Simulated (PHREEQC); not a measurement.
PHREEQC input (ion-association model, phreeqc.dat):

```
SOLUTION 1
  temp 20
  units mol/kgw
  pH 7 charge
  P 0.016
  K 0.158
  N(5) 0.044
  S(6) 0.11
END
```

Output (species under 1e-08 mol/kgw left out):

```
Initial solution 1.

-----------------------------Solution composition------------------------------

	Elements           Molality       Moles

	K                 1.580e-01   1.580e-01
	N(5)              4.400e-02   4.400e-02
	P                 1.600e-02   1.600e-02
	S(6)              1.100e-01   1.100e-01

----------------------------Description of solution----------------------------

                                       pH  =   1.384      Charge balance
                                       pe  =   4.000
    Specific Conductance (µS/cm,  20°C)  = 28123
                        Density (g/cm³)  =   1.01256
                               Volume (L)  =   1.00848
                        Activity of water  =   0.994
                 Ionic strength (mol/kgw)  =   2.422e-01
                       Mass of water (kg)  =   1.000e+00
                 Total alkalinity (eq/kg)  =  -1.220e-01
                       Temperature (°C)  =  20.00
                  Electrical balance (eq)  =  -1.207e-14
 Percent error, 100*(Cat-|An|)/(Cat+|An|)  =  -0.00
                               Iterations  =  11
                                  Total H  = 1.111664e+02
                                  Total O  = 5.614222e+01

----------------------------Distribution of species----------------------------

                                               Log       Log       Log    mole V
   Species          Molality    Activity  Molality  Activity     Gamma  cm³/mol

   H+              5.224e-02   4.135e-02    -1.282    -1.384    -0.102      0.00
   H2O             5.551e+01   9.937e-01     1.744    -0.003     0.000     18.05
K             1.580e-01
   K+              1.475e-01   1.031e-01    -0.831    -0.987    -0.155      9.20
   KSO4-           1.052e-02   7.746e-03    -1.978    -2.111    -0.133     34.38
N(5)          4.400e-02
   NO3-            4.400e-02   2.990e-02    -1.357    -1.524    -0.168     29.43
P             1.600e-02
   H3PO4           1.279e-02   1.353e-02    -1.893    -1.869     0.024     47.12
   H2PO4-          3.207e-03   2.361e-03    -2.494    -2.627    -0.133     33.99
   HPO4-2          1.226e-08   3.445e-09    -7.912    -8.463    -0.551      8.51
S(6)          1.100e-01
   HSO4-           5.696e-02   4.222e-02    -1.244    -1.374    -0.130     40.31
   SO4-2           4.251e-02   1.169e-02    -1.371    -1.932    -0.561     15.46
   KSO4-           1.052e-02   7.746e-03    -1.978    -2.111    -0.133     34.38

------------------------------Saturation indices-------------------------------

  Phase               SI** log IAP   log K(293 K,   1 atm)

  H2(g)           -10.81    -13.90   -3.09  H2
  H2O(g)           -1.64     -0.00    1.63  H2O
  O2(g)           -63.38    -66.24   -2.85  O2

**For a gas, SI = log10(fugacity). Fugacity = pressure * phi / 1 atm.
  For ideal gases, phi = 1.
```

No solid was allowed to form. Rows of some solids may be left out of the saturation table. The pe isn't typed and stays at its default of 4, so the indices of metals, sulfur and redox gases mean little.
